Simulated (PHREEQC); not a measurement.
Consider water at 25 °C with 30 mmol/kgw Cu(NO3)2, 5.2 mmol/kgw HCl and 2.3 mmol/kgw FeCl3. Closed to the air; pH follows from the charge balance.

The numbers come from PHREEQC with the ion-association model, wateq4f.dat.

### Question
Give the saturation index SI = log(IAP/K) of Fe(OH)3(a) (Fe(OH)3), Goethite (FeOOH), Cu(OH)2 (Cu(OH)2), Tenorite (CuO), before anything precipitates. Which could form?

### Answer
Fe(OH)3(a) -1.70; Goethite +4.20; Cu(OH)2 -5.99; Tenorite -4.97. Supersaturated: Goethite. (pH 2.29.)
